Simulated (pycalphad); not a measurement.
Effect of Cu content in Mg-Si-Cu

CALPHAD calculation (pycalphad, COST 507 light-alloy database (1999)), 1 atm. The database dates from 1999; later assessments differ in places, in temperatures and in the compounds included. Phase fractions are per mole of atoms.

| alloy | liquidus (K) | first solid | solidus (K) | phases at 500 K |
|---|---|---|---|---|
| Mg-1.09Si-0.46Cu (at.%) | 910 | hcp | 752 | hcp 0.95, MG2SI 0.03, CUMG2 0.01 |
| Mg-1.09Si-0.93Cu (at.%) | 907 | hcp | 752 | hcp 0.94, MG2SI 0.03, CUMG2 0.03 |
| Mg-1.09Si-1.86Cu (at.%) | 900 | hcp | 752 | hcp 0.91, CUMG2 0.06, MG2SI 0.03 |
| Mg-1.09Si-2.79Cu (at.%) | 893 | hcp | 752 | hcp 0.88, CUMG2 0.08, MG2SI 0.03 |
| Mg-1.09Si-3.72Cu (at.%) | 886 | hcp | 752 | hcp 0.86, CUMG2 0.11, MG2SI 0.03 |
| Mg-1.09Si-5.58Cu (at.%) | … | hcp | 752 | … |

### Question
Complete the blanks.

### Answer

- Mg-1.09Si-5.58Cu (at.%), liquidus (K): 870
- Mg-1.09Si-5.58Cu (at.%), phases at 500 K: hcp 0.80, CUMG2 0.17, MG2SI 0.03

Database names, with the compositions (at.%) that they take in these runs: MG2SI: Mg 67 Si 33; CUMG2: Mg 67 Cu 33.
